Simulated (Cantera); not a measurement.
## Fluorocarbon and chlorocarbon gases: CHF₃ + Si

Input: 1 mol CHF₃, a varied amount of Si, at 0.150 bar.

These are equilibrium values from Cantera (NASA tables, ideal gas, pure condensed phases), not measurements of a reactor. Candidate condensed phases: C, C₆H₆, C₇H₈, C₈H₁₈, Si, SiC; 113 gas species. The tables' values for SiF₂, SiF₃ are old estimates. Equilibrium is a limit: real reactors are often held back by kinetics, nucleation or transport.

Stable condensed phases:

```
T in K \ n(Si) in mol
          0.03 0.097  0.16  0.23   0.3  0.37  0.43   0.5  0.57  0.63   0.7  0.77  0.83
   3173      A     A     A     A     A     A     A     A     A     A     A     A     A
   3023      A     A     A     A     A     A     A     A     A     A     A     A     A
   2873      A     A     A     A     A     A     A     A     A     A     A     A     A
   2723      A     A     A     A     A     A     A     A     A     A     A     A     A
   2573      A     A     A     A     A     A     A     A     A     A     A     A     A
   2423      A     A     A     A     A     A     A     A     A     A     A     A     A
   2273      A     A     A     A     A     A     A     A     A     A     A     A     A
   2123      A     A     A     A     A     A     A     A     A     A     A     A     A
   1973      A     A     A     A     A     A     A     A     A     A     A     A     A
   1823      A     A     A     A     A     A     A     A     A     A     A     A     B
   1673      A     A     A     A     A     A     A     A     A     A     A     A     B
   1523      A     A     A     A     A     A     A     A     A     A     A     B     B
   1373      A     A     A     A     A     A     A     A     A     A     A     B     B
```

A: C; B: C + SiC.
